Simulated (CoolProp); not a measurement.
A single-stage vapour-compression cycle with the fluid: evaporating at 292.15 K (dew point), condensing at 356.15 K (bubble point), superheat 0 K, subcooling 8 K, compressor efficiency 0.9, no pressure losses. The same conditions are run with several fluids, on thermodynamics alone (safety and materials aside).

Computed with CoolProp (reference Helmholtz-energy equation of state of each fluid (isobutene: Lemmon 2005; R1234yf: Lemmon 2022; propylene: Lemmon 2013; R123: Younglove 1994; R1336mzz(E): Akasaka 2023; R1233zd(E): Akasaka 2022)).

```csv
fluid,cooling COP,pressure ratio,discharge temperature (K),refrigerating effect (kJ/kg),volumetric capacity (kJ/m³)
isobutene,3.06,5.15,356.1,224,1420
R1234yf,2.30,4.66,358.4,65.4,2080
propylene,2.49,3.97,372.1,180,3750
R123,3.27,7.25,356.1,115,545
R1336mzz(E),2.75,6.55,356.2,75.7,854
R1233zd(E),3.20,6.76,356.2,124,731
```

The compression ends wet for: isobutene; R123; R1336mzz(E); R1233zd(E).
